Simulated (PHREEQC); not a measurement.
PHREEQC input (ion-association model, phreeqc.dat):

```
SOLUTION 1
  temp 90
  units mmol/kgw
  pH 7 charge
  Na 0.64
  C(4) 0.89
END
```

Output:

```
Initial solution 1.

-----------------------------Solution composition------------------------------

	Elements           Molality       Moles

	C(4)              8.900e-04   8.900e-04
	Na                6.400e-04   6.400e-04

----------------------------Description of solution----------------------------

                                       pH  =   6.766      Charge balance
                                       pe  =   4.000
    Specific Conductance (µS/cm,  90°C)  = 168
                        Density (g/cm³)  =   0.96534
                               Volume (L)  =   1.03597
                        Activity of water  =   1.000
                 Ionic strength (mol/kgw)  =   6.403e-04
                       Mass of water (kg)  =   1.000e+00
                 Total alkalinity (eq/kg)  =   6.400e-04
                       Total CO2 (mol/kg)  =   8.900e-04
                       Temperature (°C)  =  90.00
                  Electrical balance (eq)  =   1.075e-12
 Percent error, 100*(Cat-|An|)/(Cat+|An|)  =   0.00
                               Iterations  =   4
                                  Total H  = 1.110131e+02
                                  Total O  = 5.550864e+01

----------------------------Distribution of species----------------------------

                                               Log       Log       Log    mole V
   Species          Molality    Activity  Molality  Activity     Gamma  cm³/mol

   OH-             2.372e-06   2.295e-06    -5.625    -5.639    -0.014     -5.22
   H+              1.770e-07   1.715e-07    -6.752    -6.766    -0.014      0.00
   H2O             5.551e+01   1.000e+00     1.744    -0.000     0.000     18.66
C(4)          8.900e-04
   HCO3-           6.370e-04   6.165e-04    -3.196    -3.210    -0.014     25.16
   CO2             2.525e-04   2.526e-04    -3.598    -3.598     0.000     38.10
   CO3-2           3.000e-07   2.634e-07    -6.523    -6.579    -0.057    -11.41
   NaHCO3          1.587e-07   1.587e-07    -6.800    -6.799     0.000      1.80
   NaCO3-          4.631e-08   4.481e-08    -7.334    -7.349    -0.014     -1.83
   (CO2)2          5.172e-09   5.173e-09    -8.286    -8.286     0.000     76.21
H(0)          2.448e-25
   H2              1.224e-25   1.224e-25   -24.912   -24.912     0.000     28.57
Na            6.400e-04
   Na+             6.398e-04   6.191e-04    -3.194    -3.208    -0.014      0.18
   NaHCO3          1.587e-07   1.587e-07    -6.800    -6.799     0.000      1.80
   NaCO3-          4.631e-08   4.481e-08    -7.334    -7.349    -0.014     -1.83
   NaOH            1.421e-19   1.421e-19   -18.847   -18.847     0.000     (0)
O(0)          9.279e-26
   O2              4.639e-26   4.640e-26   -25.334   -25.333     0.000     33.54

------------------------------Saturation indices-------------------------------

  Phase               SI** log IAP   log K(363 K,   1 atm)

  CO2(g)           -1.65     -3.60   -1.94  CO2
  H2(g)           -21.80    -24.91   -3.12  H2
  H2O(g)           -0.16     -0.00    0.16  H2O
  O2(g)           -22.22    -25.33   -3.11  O2

**For a gas, SI = log10(fugacity). Fugacity = pressure * phi / 1 atm.
  For ideal gases, phi = 1.
```

This is a speciation only: nothing precipitates in the calculation. Species that the database lacks are ignored. At this temperature some constants are extrapolated from 25 °C, and those without enthalpy data are left unchanged. Rows of some solids may be left out of the saturation table. The pe isn't typed and stays at its default of 4, so the indices of metals, sulfur and redox gases mean little. Solids whose constants lack an enthalpy keep their 25 °C log K in the table.
